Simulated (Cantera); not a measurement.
What does this Cantera script print?

```python
import numpy as np
import cantera as ct

gas_names = """
    C CCL CCL2 CCL3 CCL4 CH CHCL CHCL3 CH2 CH2CL2 CH3 CH3CL CH4 C2 C2CL2 C2CL4 C2CL6 C2H C2HCL
    C2H2,acetylene C2H2,vinylidene C2H3,vinyl C2H4 C2H5 C2H6 C3 C3H3,propargyl C3H4,allene C3H4,propyne
    C3H4,cyclo- C3H5,allyl C3H6,propylene C3H6,cyclo- C3H7,n-propyl C3H7,i-propyl C3H8 C4 C4H2
    C4H4,1,3-cyclo- C4H6,butadiene C4H6,2-butyne C4H6,cyclo- C4H8,1-butene C4H8,cis2-buten
    C4H8,tr2-butene C4H8,isobutene C4H8,cyclo- C4H9,n-butyl C4H9,i-butyl C4H9,s-butyl C4H9,t-butyl
    C4H10,isobutane C4H10,n-butane C5 C5H6,1,3cyclo- C5H8,cyclo- C5H10,1-pentene C5H10,cyclo-
    C5H11,pentyl C5H11,t-pentyl C5H12,n-pentane C5H12,i-pentane CH3C(CH3)2CH3 C6H2 C6H5,phenyl C6H6
    C6H10,cyclo- C6H12,1-hexene C6H12,cyclo- C6H13,n-hexyl C7H7,benzyl C7H8 C7H14,1-heptene
    C7H15,n-heptyl C7H16,n-heptane C8H8,styrene C8H10,ethylbenz C8H16,1-octene C8H17,n-octyl
    C8H18,isooctane C8H18,n-octane C9H19,n-nonyl C10H8,naphthale C10H21,n-decyl C12H9,o-bipheny
    C12H10,bipheny CL CL2 H HCL H2 Si SiC SiC2 SiC4H12 SiCL SiCL2 SiCL3 SiCL4 SiH SiHCL3 SiH2 SiH2CL2
    SiH3 SiH3CL SiH4 Si2 Si2C Si3
""".split()
cond_names = """
    C(gr) C6H6(L) C7H8(L) C8H18(L),n-octa Si(cr) Si(L) SiC(b)
""".split()


def load(file, names, dense=False):
    # The tables refer to 1 bar. Condensed volumes are neglected.
    table = {s.name: s for s in ct.Species.list_from_file(file)}
    out = []
    for n in names:
        d = dict(table[n].input_data)
        d["thermo"] = dict(d["thermo"], **{"reference-pressure": 1e5})
        if dense:
            d["equation-of-state"] = {"model": "constant-volume", "density": "1e6 g/cm^3"}
        out.append(ct.Species.from_dict(d))
    return out


gas = ct.Solution(thermo="ideal-gas", species=load("nasa_gas.yaml", gas_names))
cond = {s.name: ct.Solution(thermo="fixed-stoichiometry", species=[s], name=s.name)
        for s in load("nasa_condensed.yaml", cond_names, dense=True)}
atoms = {
    'SiCl4': {'Si': 1, 'CL': 4},
    'C2H4': {'C': 2, 'H': 4},
    'H2': {'H': 2},
}
top_T = {'C(gr)': 4500, 'SiC(b)': 3050}  # K; cautious upper limits of use, not melting points


def equilibrate(T, P, feed):
    n = {}
    for name, mol in feed.items():
        for a, k in atoms[name].items():
            n[a] = n.get(a, 0.0) + k * mol
    gas.TPX = T, P, n
    mass = sum(n.values()) * gas.mean_molecular_weight
    gas.equilibrate("TP")
    valid = [c for c in cond.values() if c.min_temp <= T <= top_T.get(c.name, c.max_temp)]
    mix = ct.Mixture([(gas, mass / gas.mean_molecular_weight)] + [(c, 0.0) for c in valid])
    mix.T, mix.P = T, P
    mix.equilibrate("TP", solver="vcs", rtol=1e-11, max_steps=5000)
    return mix


results = []
feed = {'SiCl4': 1, 'C2H4': 0.22, 'H2': 660}  # mol
P = 13332.2  # Pa
for T in [1600, 1650, 1700, 1750, 1800, 1850, 1900, 1950, 2000, 2050, 2100, 2150, 2200]:
    mix = equilibrate(T, P, feed)
    results.append((T, P, feed, dict(zip(mix.species_names, mix.species_moles))))
    x = sorted(zip(gas.X, gas.species_names), reverse=True)
    print(f"T = {T:g} K  P = {P:g} Pa  gas = {mix.phase_moles(0):.4g} mol")
    print("   x: " + "  ".join(f"{s} {v:.3e}" for v, s in x if v > 0.001))
    print("   condensed (mol): " + ("  ".join(f"{mix.phase(i).name} {mix.phase_moles(i):.4g}"
          for i in range(1, mix.n_phases) if mix.phase_moles(i) > 1e-12) or "none"))
```

It prints:

```
T = 1600 K  P = 13332.2 Pa  gas = 662.5 mol
   x: H2 9.939e-01  HCL 5.801e-03
   condensed (mol): Si(cr) 0.4789  SiC(b) 0.4385
T = 1650 K  P = 13332.2 Pa  gas = 662.5 mol
   x: H2 9.938e-01  HCL 5.794e-03
   condensed (mol): Si(cr) 0.4727  SiC(b) 0.4385
T = 1700 K  P = 13332.2 Pa  gas = 662.6 mol
   x: H2 9.937e-01  HCL 5.791e-03
   condensed (mol): Si(L) 0.465  SiC(b) 0.4385
T = 1750 K  P = 13332.2 Pa  gas = 662.7 mol
   x: H2 9.934e-01  HCL 5.804e-03
   condensed (mol): Si(L) 0.4597  SiC(b) 0.4383
T = 1800 K  P = 13332.2 Pa  gas = 662.8 mol
   x: H2 9.930e-01  HCL 5.815e-03
   condensed (mol): Si(L) 0.4462  SiC(b) 0.4381
T = 1850 K  P = 13332.2 Pa  gas = 663 mol
   x: H2 9.925e-01  HCL 5.822e-03  H 1.470e-03
   condensed (mol): Si(L) 0.4195  SiC(b) 0.4375
T = 1900 K  P = 13332.2 Pa  gas = 663.2 mol
   x: H2 9.917e-01  HCL 5.826e-03  H 2.164e-03
   condensed (mol): Si(L) 0.3709  SiC(b) 0.4363
T = 1950 K  P = 13332.2 Pa  gas = 663.6 mol
   x: H2 9.906e-01  HCL 5.825e-03  H 3.125e-03
   condensed (mol): Si(L) 0.2867  SiC(b) 0.4339
T = 2000 K  P = 13332.2 Pa  gas = 664.2 mol
   x: H2 9.891e-01  HCL 5.818e-03  H 4.429e-03
   condensed (mol): Si(L) 0.1448  SiC(b) 0.4288
T = 2050 K  P = 13332.2 Pa  gas = 664.9 mol
   x: H2 9.871e-01  H 6.173e-03  HCL 5.828e-03
   condensed (mol): SiC(b) 0.4178
T = 2100 K  P = 13332.2 Pa  gas = 665.7 mol
   x: H2 9.847e-01  H 8.468e-03  HCL 5.861e-03
   condensed (mol): SiC(b) 0.3846
T = 2150 K  P = 13332.2 Pa  gas = 666.8 mol
   x: H2 9.815e-01  H 1.144e-02  HCL 5.865e-03
   condensed (mol): SiC(b) 0.2864
T = 2200 K  P = 13332.2 Pa  gas = 668.3 mol
   x: H2 9.772e-01  H 1.525e-02  HCL 5.846e-03
   condensed (mol): SiC(b) 0.06325
```

Cantera equilibrium calculation (NASA polynomials, part measured and part estimated; ideal gas, pure solids and liquids). Mutual solubility and eutectic melting of coexisting phases are not modelled. The tables' values for SiCl are old estimates; treat these amounts as uncertain. Gases not in the tables: Si2H6 and higher silanes.
